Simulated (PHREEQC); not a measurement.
PHREEQC input (ion-association model, wateq4f.dat):

```
SOLUTION_SPECIES
  PO4-3 + 3H+ = H3PO4  # constants of phreeqc.dat
    -log_k 21.721
    -delta_h -10.1 kJ
SOLUTION 1
  temp 25
  units mol/kgw
  pH 7 charge
  P 0.002
  F 0.00046
  As(5) 0.085
END
```

Output (species under 1e-10 mol/kgw left out):

```
Initial solution 1.

-----------------------------Solution composition------------------------------

	Elements           Molality       Moles

	As(5)             8.500e-02   8.500e-02
	F                 4.600e-04   4.600e-04
	P                 2.000e-03   2.000e-03

----------------------------Description of solution----------------------------

                                       pH  =   1.732      Charge balance
                                       pe  =   4.000
                        Activity of water  =   0.998
                 Ionic strength (mol/kgw)  =   2.087e-02
                       Mass of water (kg)  =   1.000e+00
                 Total alkalinity (eq/kg)  =  -8.746e-02
                       Temperature (°C)  =  25.00
                  Electrical balance (eq)  =  -1.181e-14
 Percent error, 100*(Cat-|An|)/(Cat+|An|)  =  -0.00
                               Iterations  =  11
                                  Total H  = 1.112739e+02
                                  Total O  = 5.585422e+01

----------------------------Distribution of species----------------------------

                                               Log       Log       Log    mole V
   Species          Molality    Activity  Molality  Activity     Gamma  cm³/mol

   H+              2.087e-02   1.853e-02    -1.680    -1.732    -0.052      0.00
   H2O             5.551e+01   9.982e-01     1.744    -0.001     0.000     18.07
As(5)         8.500e-02
   H3AsO4          6.474e-02   6.505e-02    -1.189    -1.187     0.002     (0)
   H2AsO4-         2.026e-02   1.760e-02    -1.693    -1.755    -0.061     (0)
   HAsO4-2         1.154e-07   6.569e-08    -6.938    -7.182    -0.245     (0)
F             4.600e-04
   HF              4.405e-04   4.426e-04    -3.356    -3.354     0.002     (0)
   F-              1.842e-05   1.593e-05    -4.735    -4.798    -0.063     (0)
   H2F2            5.081e-07   5.106e-07    -6.294    -6.292     0.002     (0)
   HF2-            3.129e-08   2.705e-08    -7.505    -7.568    -0.063     (0)
P             2.000e-03
   H3PO4           1.407e-03   1.414e-03    -2.852    -2.850     0.002     (0)
   H2PO4-          5.931e-04   5.182e-04    -3.227    -3.286    -0.059     (0)
   HPO4-2          3.005e-09   1.736e-09    -8.522    -8.760    -0.238     (0)

------------------------------Saturation indices-------------------------------

  Phase               SI** log IAP   log K(298 K,   1 atm)

  As2O5(cr)       -10.60     -2.37    8.23  As2O5
  H2(g)           -11.46    -14.61   -3.15  H2
  H2O(g)           -1.51     -0.00    1.51  H2O
  O2(g)           -60.26    -63.15   -2.89  O2

**For a gas, SI = log10(fugacity). Fugacity = pressure * phi / 1 atm.
  For ideal gases, phi = 1.
```

Precipitation was switched off in this run. H3PO4, which wateq4f.dat lacks, is added to it with the constant of phreeqc.dat. Rows of some solids may be left out of the saturation table. The pe isn't typed and stays at its default of 4, so the indices of metals, sulfur and redox gases mean little.
